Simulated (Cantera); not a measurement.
**Stirred combustor or abatement burner**

A perfectly stirred reactor is fed with 6.70 % C2H6, 19.6 % O2, 73.7 % N2, equivalence ratio 1.2, at 15.8 atm; it is adiabatic with a 400 K inlet, and is followed from long to short residence time, starting on the burning branch (τ in s: 0.22, 0.059, 0.016, 0.0043, 0.0012, 0.00032, 8.7e-05, 2.4e-05, 6.5e-06).

Detailed kinetics in Cantera: GRI-Mech 3.0 (53 species, 325 reactions). The pressure lies above the range GRI-Mech 3.0 was tuned for (to about 10 atm).

| τ (s) | T (K) | x C2H6 | x O2 | x CH2O | x HCN | x CH2 | x HCO | x CH3 |
|---|---|---|---|---|---|---|---|---|
| 0.22 | 2267 | 2.83e-8 | 2.07e-5 | 1.46e-7 | 3.67e-7 | 2.14e-8 | 5.50e-8 | 1.22e-6 |
| 0.059 | 2266 | 1.03e-7 | 4.24e-5 | 4.68e-7 | 1.23e-6 | 7.61e-8 | 6.43e-8 | 3.94e-6 |
| 0.016 | 2264 | 3.61e-7 | 0.000104 | 1.34e-6 | 3.68e-6 | 2.52e-7 | 9.03e-8 | 1.08e-5 |
| 0.0043 | 2259 | 1.22e-6 | 0.000265 | 3.36e-6 | 8.93e-6 | 7.79e-7 | 1.61e-7 | 2.46e-5 |
| 0.0012 | 2250 | 3.75e-6 | 0.000634 | 7.39e-6 | 1.75e-5 | 2.13e-6 | 3.50e-7 | 4.79e-5 |
| 0.00032 | 2231 | 1.17e-5 | 0.00155 | 1.66e-5 | 3.15e-5 | 5.67e-6 | 9.17e-7 | 9.46e-5 |
| 8.7e-5 | 2194 | 3.84e-5 | 0.00394 | 4.10e-5 | 5.16e-5 | 1.45e-5 | 2.66e-6 | 0.000211 |
| 2.4e-5 | 2074 | 0.000216 | 0.0141 | 0.000148 | 4.71e-5 | 3.40e-5 | 7.94e-6 | 0.000664 |
| 6.5e-6 | 400 | 0.0670 | 0.196 | <1e-12 | <1e-12 | <1e-12 | <1e-12 | <1e-12 |
x: mole fraction; the columns are a selection and need not sum to one.
